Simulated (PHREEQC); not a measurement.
Part of a PHREEQC output (ion-association model, wateq4f.dat) (species under 1e-09 mol/kgw left out):

```
Initial solution 1.

-----------------------------Solution composition------------------------------

	Elements           Molality       Moles

	Ca                2.600e-02   2.600e-02
	Cl                3.220e-01   3.220e-01
	Cu(2)             1.600e-01   1.600e-01
	S(6)              1.600e-01   1.600e-01

----------------------------Description of solution----------------------------

                                       pH  =   0.997      Charge balance
                                       pe  =   4.000
                        Activity of water  =   0.988
                 Ionic strength (mol/kgw)  =   4.900e-01
                       Mass of water (kg)  =   1.000e+00
                 Total alkalinity (eq/kg)  =  -2.700e-01
                       Temperature (°C)  =  75.00
                  Electrical balance (eq)  =  -4.618e-15
 Percent error, 100*(Cat-|An|)/(Cat+|An|)  =  -0.00
                               Iterations  =  13
                                  Total H  = 1.112824e+02
                                  Total O  = 5.614622e+01

----------------------------Distribution of species----------------------------

                                               Log       Log       Log    mole V
   Species          Molality    Activity  Molality  Activity     Gamma  cm³/mol

   H+              1.348e-01   1.007e-01    -0.870    -0.997    -0.126      0.00
   H2O             5.551e+01   9.881e-01     1.744    -0.005     0.000     18.48
Ca            2.600e-02
   Ca+2            1.775e-02   4.027e-03    -1.751    -2.395    -0.644     (0)
   CaHSO4+         5.691e-03   4.034e-03    -2.245    -2.394    -0.149     (0)
   CaSO4           2.562e-03   2.868e-03    -2.591    -2.542     0.049     (0)
Cl            3.220e-01
   Cl-             2.342e-01   1.448e-01    -0.630    -0.839    -0.209     (0)
   CuCl+           7.708e-02   4.827e-02    -1.113    -1.316    -0.203     (0)
   CuCl2           5.326e-03   5.962e-03    -2.274    -2.225     0.049     (0)
   CuCl3-          1.044e-05   6.539e-06    -4.981    -5.184    -0.203     (0)
   CuCl4-2         6.786e-08   1.278e-08    -7.168    -7.893    -0.725     (0)
Cu(2)         1.600e-01
   CuCl+           7.708e-02   4.827e-02    -1.113    -1.316    -0.203     (0)
   Cu+2            6.865e-02   1.522e-02    -1.163    -1.817    -0.654     (0)
   CuSO4           8.930e-03   9.997e-03    -2.049    -2.000     0.049     (0)
   CuCl2           5.326e-03   5.962e-03    -2.274    -2.225     0.049     (0)
   CuCl3-          1.044e-05   6.539e-06    -4.981    -5.184    -0.203     (0)
   CuCl4-2         6.786e-08   1.278e-08    -7.168    -7.893    -0.725     (0)
   CuOH+           2.385e-09   1.493e-09    -8.623    -8.826    -0.203     (0)
S(6)          1.600e-01
   HSO4-           1.295e-01   8.332e-02    -0.888    -1.079    -0.192     (0)
   SO4-2           1.329e-02   2.393e-03    -1.877    -2.621    -0.745     (0)
   CuSO4           8.930e-03   9.997e-03    -2.049    -2.000     0.049     (0)
   CaHSO4+         5.691e-03   4.034e-03    -2.245    -2.394    -0.149     (0)
   CaSO4           2.562e-03   2.868e-03    -2.591    -2.542     0.049     (0)

------------------------------Saturation indices-------------------------------

  Phase               SI** log IAP   log K(348 K,   1 atm)

  Antlerite       -12.40     -4.11    8.29  Cu3(OH)4SO4
  Atacamite        -6.87     -1.50    5.37  Cu2(OH)3Cl
  Brochantite     -19.28     -3.94   15.34  Cu4(OH)6SO4
  Chalcanthite     -1.98     -4.46   -2.49  CuSO4:5H2O
  Cu(OH)2          -6.87      0.17    7.03  Cu(OH)2
  CuOCuSO4        -12.05     -4.27    7.79  CuO:CuSO4
  CuSO4            -5.54     -4.44    1.10  CuSO4
  Gypsum           -0.31     -5.03   -4.72  CaSO4:2H2O
  H2(g)            -9.99    -13.33   -3.34  H2
  H2O(g)           -0.41     -0.01    0.40  H2O
  Langite         -16.57     -3.95   12.62  Cu4(OH)6SO4:H2O
  Melanothallite   -5.93     -3.50    2.43  CuCl2
  O2(g)           -48.82    -51.91   -3.10  O2
  Portlandite     -19.95     -0.41   19.54  Ca(OH)2
  Tenorite         -5.84      0.17    6.02  CuO

**For a gas, SI = log10(fugacity). Fugacity = pressure * phi / 1 atm.
  For ideal gases, phi = 1.
```

Problem. What share of the S does its main species hold, and what mean charge does dissolved S carry?

Solution. HSO4- holds 81 % of the S; over all its species the charge per S is -0.94.

This is a speciation only: nothing precipitates in the calculation. Constants without temperature data keep their 25 °C values here. Rows of some solids may be left out of the saturation table. The pe isn't typed and stays at its default of 4, so the indices of metals, sulfur and redox gases mean little. Solids whose constants lack an enthalpy keep their 25 °C log K in the table.
